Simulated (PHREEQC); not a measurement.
0.79 g of hydrous ferric oxide (600 m²/g; 0.2 weak and 0.005 strong sites per Fe, Dzombak-Morel constants, diffuse double layer) in 1 kg of water with 0.1 mol/kgw of an inert sodium salt and 2.4e-06 mol/kgw ZnSO4, 2.5e-06 mol/kgw ZnCl2 and 0.0016 mol/kgw NaAsO2, at 25 °C; the pH is set by adding NaOH or the inert anion's acid. The system is closed to oxygen. The system is closed to CO2. Precipitation was switched off in this run.

All values are PHREEQC results (ion-association model, wateq4f.dat), not measurements.

```tsv
pH	S sorbed (%)	Zn sorbed (%)	As sorbed (%)	surface charge σ (C/m²)	surface potential ψ (mV)
4	50.2	0.1	76.0	0.120	97
4.38	30.4	0.5	81.7	0.100	88
4.75	16.5	2.6	86.2	0.084	80
5.12	8.5	12.1	89.8	0.070	71
5.5	4.2	41.7	92.5	0.058	63
5.88	2.1	78.0	94.4	0.047	54
6.25	1.1	94.2	95.7	0.038	46
6.62	0.6	98.6	96.6	0.029	37
7	0.3	99.7	97.1	0.021	27
7.38	0.1	99.9	97.4	0.013	18
7.75	0.1	100.0	97.6	0.007	9
8.12	0.0	100.0	97.5	0.000	1
8.5	0.0	100.0	97.1	-0.006	-8
8.88	0.0	100.0	96.1	-0.014	-18
9.25	0.0	100.0	94.1	-0.022	-29
9.62	0.0	100.0	90.2	-0.034	-42
10	0.0	100.0	83.4	-0.052	-58
```
